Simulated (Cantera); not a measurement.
Cantera with NASA thermochemical tables; ideal gases at 1 bar, condensed phases pure. Values are per mole of reaction as written; species without (g) are pure solids or liquids, kept so even where they would boil at 1 bar.

6 Al + O3(g) → 3 Al2O(g)

```csv
T (K),ΔH° (kJ),ΔS° (J/K),ΔG° (kJ),log10 K,condensed phases
300,-577.4,348.0,-681.8,118.71,Al(s)
950,-672.9,228.6,-890.0,48.94,Al(l)
1025,(withheld),(withheld),(withheld),(withheld),Al(l)
1100,-682.5,219.2,-923.6,43.86,Al(l)
1175,-687.2,215.0,-939.9,41.78,Al(l)
1250,(withheld),(withheld),(withheld),(withheld),Al(l)
1325,-696.7,207.5,-971.5,38.30,Al(l)
1400,-701.4,204.0,-987.0,36.82,Al(l)
```

Question: What belongs in the gaps?

Answer: 
- 1025, ΔH° (kJ): -677.7
- 1025, ΔS° (J/K): 223.7
- 1025, ΔG° (kJ): -907.0
- 1025, log10 K: 46.22
- 1250, ΔH° (kJ): -691.9
- 1250, ΔS° (J/K): 211.1
- 1250, ΔG° (kJ): -955.9
- 1250, log10 K: 39.94
